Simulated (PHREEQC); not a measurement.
PHREEQC input (ion-association model, wateq4f.dat):

```
SOLUTION 1
  temp 25
  units mol/kgw
  pH 7 charge
  N(5) 0.32
  Cu(2) 0.16
END
```

Output:

```
Initial solution 1.

-----------------------------Solution composition------------------------------

	Elements           Molality       Moles

	Cu(2)             1.600e-01   1.600e-01
	N(5)              3.200e-01   3.200e-01

----------------------------Description of solution----------------------------

                                       pH  =   4.129      Charge balance
                                       pe  =   4.000
                        Activity of water  =   0.992
                 Ionic strength (mol/kgw)  =   4.799e-01
                       Mass of water (kg)  =   1.000e+00
                 Total alkalinity (eq/kg)  =   3.118e-13
                       Temperature (°C)  =  25.00
                  Electrical balance (eq)  =   4.322e-11
 Percent error, 100*(Cat-|An|)/(Cat+|An|)  =   0.00
                               Iterations  =   8
                                  Total H  = 1.110126e+02
                                  Total O  = 5.646631e+01

----------------------------Distribution of species----------------------------

                                               Log       Log       Log    mole V
   Species          Molality    Activity  Molality  Activity     Gamma  cm³/mol

   H+              9.702e-05   7.430e-05    -4.013    -4.129    -0.116      0.00
   OH-             2.102e-10   1.336e-10    -9.677    -9.874    -0.197     (0)
   H2O             5.551e+01   9.918e-01     1.744    -0.004     0.000     18.07
Cu(2)         1.600e-01
   Cu+2            1.599e-01   4.040e-02    -0.796    -1.394    -0.597     (0)
   Cu2(OH)2+2      4.425e-05   1.273e-05    -4.354    -4.895    -0.541     (0)
   CuOH+           8.257e-06   5.393e-06    -5.083    -5.268    -0.185     (0)
   Cu(OH)2         1.347e-07   1.504e-07    -6.871    -6.823     0.048     (0)
   Cu(OH)3-        1.652e-16   1.210e-16   -15.782   -15.917    -0.135     (0)
   Cu(OH)4-2       1.121e-24   3.223e-25   -23.951   -24.492    -0.541     (0)
H(0)          6.998e-20
   H2              3.499e-20   3.908e-20   -19.456   -19.408     0.048     (0)
N(5)          3.200e-01
   NO3-            3.200e-01   1.973e-01    -0.495    -0.705    -0.210     (0)
O(0)          0.000e+00
   O2              0.000e+00   0.000e+00   -53.619   -53.571     0.048     (0)

------------------------------Saturation indices-------------------------------

  Phase               SI** log IAP   log K(298 K,   1 atm)

  Cu(OH)2          -1.78      6.86    8.64  Cu(OH)2
  Cu2(OH)3NO3      -0.36      8.88    9.24  Cu2(OH)3NO3
  H2(g)           -16.26    -19.41   -3.15  H2
  H2O(g)           -1.51     -0.00    1.51  H2O
  O2(g)           -50.68    -53.57   -2.89  O2
  Tenorite         -0.76      6.86    7.62  CuO

**For a gas, SI = log10(fugacity). Fugacity = pressure * phi / 1 atm.
  For ideal gases, phi = 1.
```

No solid was allowed to form. Rows of some solids may be left out of the saturation table. The pe isn't typed and stays at its default of 4, so the indices of metals, sulfur and redox gases mean little.
